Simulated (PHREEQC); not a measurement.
Part of a PHREEQC output (Pitzer model, pitzer.dat) (species under 1e-09 mol/kgw left out):

```
Initial solution 1.

-----------------------------Solution composition------------------------------

	Elements           Molality       Moles

	C(4)              7.800e-01   7.800e-01
	Na                1.608e+00   1.608e+00
	S(6)              3.600e-02   3.600e-02

----------------------------Description of solution----------------------------

                                       pH  =  11.040      Charge balance
                                       pe  =   4.000
    Specific Conductance (µS/cm,  25°C)  = 69347
                        Density (g/cm³)  =   1.07920
                               Volume (L)  =   1.00749
                        Activity of water  =   0.970
                 Ionic strength (mol/kgw)  =   2.398e+00
                       Mass of water (kg)  =   1.000e+00
                 Total alkalinity (eq/kg)  =   1.536e+00
                       Total CO2 (mol/kg)  =   7.800e-01
                       Temperature (°C)  =  25.00
                  Electrical balance (eq)  =  -2.517e-12
 Percent error, 100*(Cat-|An|)/(Cat+|An|)  =  -0.00
                               Iterations  =  18
                         Gamma iterations  =   4
                      Osmotic coefficient  =   0.69030
                         Density of water  =   0.99704
                                  Total H  = 1.110396e+02
                                  Total O  = 5.799180e+01

----------------------------Distribution of species----------------------------

                                                    MacInnes  MacInnes
                                MacInnes       Log       Log       Log    mole V
   Species          Molality    Activity  Molality  Activity     Gamma  cm³/mol

   OH-             1.586e-03   1.078e-03    -2.800    -2.968    -0.168     -0.06
   H2O             5.551e+01   9.703e-01     1.744    -0.013     0.000     18.07
C(4)          7.800e-01
   CO3-2           7.544e-01   5.200e-02    -0.122    -1.284    -1.162      3.32
   HCO3-           2.559e-02   1.035e-02    -1.592    -1.985    -0.393     30.14
   CO2             1.616e-07   2.134e-07    -6.792    -6.671     0.121     34.43
Na            1.608e+00
   Na+             1.608e+00   7.648e-01     0.206    -0.116    -0.323      0.28
S(6)          3.600e-02
   SO4-2           3.600e-02   1.925e-03    -1.444    -2.716    -1.272     21.95

------------------------------Saturation indices-------------------------------

  Phase               SI** log IAP   log K(298 K,   1 atm)

  Burkeite         -6.64     -7.41   -0.77  Na6CO3(SO4)2
  CO2(g)           -5.20     -6.67   -1.47  CO2
  H2O(g)           -1.52     -0.01    1.50  H2O
  Mirabilite       -1.84     -3.08   -1.24  Na2SO4:10H2O
  Nahcolite        -1.70    -12.44  -10.74  NaHCO3
  Natron           -0.82     -1.65   -0.82  Na2CO3:10H2O
  Thenardite       -2.65     -2.95   -0.30  Na2SO4
  Trona            -2.60    -13.98  -11.38  Na3H(CO3)2:2H2O

**For a gas, SI = log10(fugacity). Fugacity = pressure * phi / 1 atm.
  For ideal gases, phi = 1.
```

### Question
What share of the C does its main species hold, and what mean charge does dissolved C carry?

### Answer
CO3-2 holds 97 % of the C; over all its species the charge per C is -1.97.

Precipitation was switched off in this run. Complexes and solids missing from the database can't appear. In brines, pH and single-ion activities rest on the MacInnes convention. Rows of some solids may be left out of the saturation table. The pe isn't typed and stays at its default of 4, so the indices of metals, sulfur and redox gases mean little.
